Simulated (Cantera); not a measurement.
Charge: 1 mol HMDSO, a varied amount of CO2, held at 17.0 Pa.

Equilibrium computed with Cantera from the NASA thermochemical tables; the gas is ideal and each condensed phase is pure. Candidate condensed phases: C, C6H6, C7H8, C8H18, H2O, Si, SiC, SiO2; 123 gas species. The feed counts by its element totals alone. Mutual solubility and eutectic melting of coexisting phases are not modelled. The tables hold silica as quartz up to 1696 K and as liquid above; real silica turns to tridymite and cristobalite and melts near 1996 K. Rates play no part.

Question: What condenses at these points (T in K, n(CO2) in mol): (948, 14); (973, 5.5); (1223, 2.5); (1023, 14); (1223, 3.7); (1048, 12); (1023, 17); (1198, 2.5)?

Answer: 
```json
[
 {"T (K)": "948", "n(CO2) in mol": "14", "condensed phases": "SiO2", "Si condensed (%)": "100.0"},
 {"T (K)": "973", "n(CO2) in mol": "5.5", "condensed phases": "C + SiO2", "Si condensed (%)": "100.0"},
 {"T (K)": "1223", "n(CO2) in mol": "2.5", "condensed phases": "C + SiC", "Si condensed (%)": "99.9"},
 {"T (K)": "1023", "n(CO2) in mol": "14", "condensed phases": "SiO2", "Si condensed (%)": "100.0"},
 {"T (K)": "1223", "n(CO2) in mol": "3.7", "condensed phases": "SiC + SiO2", "Si condensed (%)": "99.8"},
 {"T (K)": "1048", "n(CO2) in mol": "12", "condensed phases": "SiO2", "Si condensed (%)": "100.0"},
 {"T (K)": "1023", "n(CO2) in mol": "17", "condensed phases": "SiO2", "Si condensed (%)": "100.0"},
 {"T (K)": "1198", "n(CO2) in mol": "2.5", "condensed phases": "C + SiC + SiO2", "Si condensed (%)": "99.9"}
]
```
